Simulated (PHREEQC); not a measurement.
PHREEQC input (ion-association model, phreeqc.dat):

```
SOLUTION 1
  temp 4.3
  units mol/kgw
  pH 7 charge
  S(6) 0.4736
  Zn 0.552
  Cl 0.294
  Na 0.0072
END
```

Output:

```
Initial solution 1.

-----------------------------Solution composition------------------------------

	Elements           Molality       Moles

	Cl                2.940e-01   2.940e-01
	Na                7.200e-03   7.200e-03
	S(6)              4.736e-01   4.736e-01
	Zn                5.520e-01   5.520e-01

----------------------------Description of solution----------------------------

                                       pH  =   1.326      Charge balance
                                       pe  =   4.000
    Specific Conductance (µS/cm,   4°C)  = 28101
                        Density (g/cm³)  =   1.08804
                               Volume (L)  =   1.00392
                        Activity of water  =   0.981
                 Ionic strength (mol/kgw)  =   1.246e+00
                       Mass of water (kg)  =   1.000e+00
                 Total alkalinity (eq/kg)  =  -1.300e-01
                       Temperature (°C)  =   4.30
                  Electrical balance (eq)  =  -3.702e-12
 Percent error, 100*(Cat-|An|)/(Cat+|An|)  =  -0.00
                               Iterations  =  10
                                  Total H  = 1.111424e+02
                                  Total O  = 5.740062e+01

----------------------------Distribution of species----------------------------

                                               Log       Log       Log    mole V
   Species          Molality    Activity  Molality  Activity     Gamma  cm³/mol

   H+              6.349e-02   4.716e-02    -1.197    -1.326    -0.129      0.00
   OH-             6.351e-14   3.632e-14   -13.197   -13.440    -0.243     -3.39
   H2O             5.551e+01   9.815e-01     1.744    -0.008     0.000     18.02
Cl            2.940e-01
   Cl-             2.752e-01   1.672e-01    -0.560    -0.777    -0.217     17.84
   ZnCl+           1.504e-02   8.962e-03    -1.823    -2.048    -0.225    -45.53
   ZnCl2           1.077e-03   1.434e-03    -2.968    -2.843     0.125    159.35
   ZnCl3-          3.950e-04   2.354e-04    -3.403    -3.628    -0.225      5.13
   ZnCl4-2         1.003e-04   1.653e-05    -3.999    -4.782    -0.783    147.01
   ZnOHCl          4.594e-09   6.120e-09    -8.338    -8.213     0.125     (0)
H(0)          2.950e-14
   H2              1.475e-14   1.965e-14   -13.831   -13.707     0.125     28.64
Na            7.200e-03
   Na+             6.587e-03   4.997e-03    -2.181    -2.301    -0.120     -1.38
   NaSO4-          6.126e-04   3.991e-04    -3.213    -3.399    -0.186     23.53
   NaOH            1.363e-26   1.815e-26   -25.866   -25.741     0.125     (0)
O(0)          0.000e+00
   O2              0.000e+00   0.000e+00   -72.286   -72.162     0.125     28.18
S(6)          4.736e-01
   ZnSO4           1.445e-01   1.925e-01    -0.840    -0.716     0.125     26.41
   SO4-2           1.248e-01   1.835e-02    -0.904    -1.736    -0.833     13.43
   Zn(SO4)2-2      6.856e-02   3.407e-02    -1.164    -1.468    -0.304    -19.06
   HSO4-           6.651e-02   5.584e-02    -1.177    -1.253    -0.076     38.94
   NaSO4-          6.126e-04   3.991e-04    -3.213    -3.399    -0.186     23.53
Zn            5.520e-01
   Zn+2            3.223e-01   5.312e-02    -0.492    -1.275    -0.783    -22.67
   ZnSO4           1.445e-01   1.925e-01    -0.840    -0.716     0.125     26.41
   Zn(SO4)2-2      6.856e-02   3.407e-02    -1.164    -1.468    -0.304    -19.06
   ZnCl+           1.504e-02   8.962e-03    -1.823    -2.048    -0.225    -45.53
   ZnCl2           1.077e-03   1.434e-03    -2.968    -2.843     0.125    159.35
   ZnCl3-          3.950e-04   2.354e-04    -3.403    -3.628    -0.225      5.13
   ZnCl4-2         1.003e-04   1.653e-05    -3.999    -4.782    -0.783    147.01
   ZnOHCl          4.594e-09   6.120e-09    -8.338    -8.213     0.125     (0)
   ZnOH+           2.671e-10   2.243e-10    -9.573    -9.649    -0.076     (0)
   Zn(OH)2         2.175e-16   2.897e-16   -15.663   -15.538     0.125     (0)
   Zn(OH)3-        2.271e-26   1.907e-26   -25.644   -25.720    -0.076     (0)
   Zn(OH)4-2       1.265e-37   6.289e-38   -36.898   -37.201    -0.304     (0)

------------------------------Saturation indices-------------------------------

  Phase               SI** log IAP   log K(277 K,   1 atm)

  H2(g)           -10.68    -13.71   -3.03  H2
  H2O(g)           -2.09     -0.01    2.08  H2O
  Halite           -4.63     -3.08    1.55  NaCl
  O2(g)           -69.45    -72.16   -2.71  O2
  Zn(OH)2(e)      -10.14      1.36   11.50  Zn(OH)2

**For a gas, SI = log10(fugacity). Fugacity = pressure * phi / 1 atm.
  For ideal gases, phi = 1.
```

This is a speciation only: nothing precipitates in the calculation. Caution: at this ionic strength the ion-association model is outside its range; a Pitzer model would be the better tool where its parameters exist. Constants without temperature data keep their 25 °C values here. Rows of some solids may be left out of the saturation table. The pe isn't typed and stays at its default of 4, so the indices of metals, sulfur and redox gases mean little. The printed conductance leaves out ions that have no diffusion coefficient in the database. Solids whose constants lack an enthalpy keep their 25 °C log K in the table.
